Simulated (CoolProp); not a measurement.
CHF3 (R23) at 293.15 K and 3.26 MPa is throttled through a valve to 1.97 MPa with no heat exchange. Each further row changes one setting.

Computed with CoolProp (reference Helmholtz-energy equation of state, Penoncello 2003).

| case | temperature change (K) | final density (kg/m³) |
|---|---|---|
| as stated | ? | 81.3 |
| outlet pressure 0.591 MPa | ? | 22.6 |
| outlet pressure 2.56 MPa | ? | ? |

Problem. Some entries are withheld; supply them.

Solution. 
- as stated, temperature change (K): -20.4
- outlet pressure 0.591 MPa, temperature change (K): -49.1
- outlet pressure 2.56 MPa, temperature change (K): -10.5
- outlet pressure 2.56 MPa, final density (kg/m³): 109
